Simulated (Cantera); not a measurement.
Input: 1 mol SiC, 2.9 mol CO2, 2.1 mol N2, equilibrated at 0.00310 bar.

These are equilibrium values from Cantera (NASA tables, ideal gas, pure condensed phases), not measurements of a reactor. Candidate condensed phases: C, Si, SiC, SiO2, Si2N2O, Si3N4; 34 gas species. N2 is the only nitrogen source here; it is nearly inert below about 1500 K, so the nitride shown seldom forms there in practice. Mutual solubility and eutectic melting of coexisting phases are not modelled. The tables hold silica as quartz up to 1696 K and as liquid above; real silica turns to tridymite and cristobalite and melts near 1996 K. The numbers say what is thermodynamically allowed, not how fast it happens.

log p: log10 of the partial pressure in bar; n: condensed amount in mol.

```tsv
T (K)	log p CO	log p N2	log p SiO	log p CO2	log p SiO2	log p NO	log p O	n SiO2(β-quartz)	n Si2N2O(s)	n SiO2(condensed)
1423	-2.69	-2.97	-5.61	-7.23	-12.79	<-14	<-14	0.932	0.0318	0
1473	-2.70	-2.97	-4.98	-7.22	-12.05	-14.08	<-14	0.927	0.0267	0
1523	-2.70	-2.97	(withheld)	-7.21	-11.36	(withheld)	<-14	0.907	(withheld)	0
1573	-2.70	-2.97	-4.29	-6.76	-10.72	-12.78	-13.90	0.900	0	0
1623	-2.70	-2.97	-4.29	-6.25	-10.11	-11.88	-12.84	0.899	0	0
1673	-2.70	-2.97	-4.28	-5.77	-9.54	-11.04	-11.84	0.897	0	0
1723	-2.70	-2.97	-4.26	-5.34	-9.02	-10.27	-10.92	0	0	0.891
1773	-2.71	-2.97	-4.21	(withheld)	-8.52	(withheld)	(withheld)	0	0	0.878
1823	-2.71	-2.97	-4.13	-4.64	-8.05	-8.95	-9.33	0	0	0.854
```

Question: What belongs in the gaps?

Answer: 
- 1773, log p CO2: -4.96
- 1773, log p NO: -9.58
- 1773, log p O: -10.09
- 1523, log p SiO: -4.40
- 1523, log p NO: -13.63
- 1523, n Si2N2O(s): 0.00731
